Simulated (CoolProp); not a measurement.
A single-stage vapour-compression cycle with R1234yf: evaporating at 256.15 K (dew point), condensing at 306.15 K (bubble point), superheat 0 K, subcooling 0 K, compressor efficiency 0.7, no pressure losses. Each further row changes one setting.

The numbers come from the reference Helmholtz-energy equation of state, Lemmon 2022 in CoolProp.

```
case                              cooling COP  pressure ratio  discharge temperature (K)  refrigerating effect (kJ/kg)  volumetric capacity (kJ/m³)
--------------------------------  -----------  --------------  -------------------------  ----------------------------  ---------------------------
as stated                                2.62            5.00                      314.7                           107                         1040
evaporating temperature 261.15 K         3.07            4.13                      313.4                           111                         1290
condensing temperature 301.15 K          3.05            4.37                      309.5                           114                         1110
subcooling 5 K                           2.80            5.00                      314.7                           114                         1110
superheat 10 K                           2.69            5.00                      324.9                           116                         1080
compressor efficiency 0.6                2.25            5.00                      321.1                           107                         1040
```
